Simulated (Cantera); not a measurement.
Reactions in the system H-N-Ni-S

Source: NASA polynomial tables (part measured, part estimated), evaluated in Cantera. Values are per mole of reaction as written; species without (g) are pure solids or liquids, kept so even where they would boil at 1 bar.

3 Ni3S2 + 3 H2S(g) + 2 N(g) ⇌ 9 NiS + 2 NH3(g)

```
T (K)  ΔH° (kJ)  ΔS° (J/K)  ΔG° (kJ)  log10 K  condensed phases
-----  --------  ---------  --------  -------  ----------------
300     -1117.6     -463.1    -978.6   170.39  Ni3S2(s), NiS(s)
598     -1116.3     -460.7    -840.8    73.44  Ni3S2(s), NiS(s)
673     -1058.1     -371.3    -808.2    62.72  Ni3S2(s), NiS(s)
748     -1059.0     -372.6    -780.3    54.49  Ni3S2(s), NiS(s)
823     -1059.3     -373.0    -752.3    47.75  Ni3S2(s), NiS(s)
898     -1234.9     -584.5    -710.0    41.30  Ni3S2(s), NiS(s)
973     -1241.0     -591.1    -665.9    35.75  Ni3S2(s), NiS(s)
1048    -1245.7     -595.7    -621.4    30.97  Ni3S2(s), NiS(s)
1123    -1308.7     -654.9    -573.2    26.66  Ni3S2(l), NiS(s)
1198    -1311.1     -657.1    -524.0    22.85  Ni3S2(l), NiS(s)
```
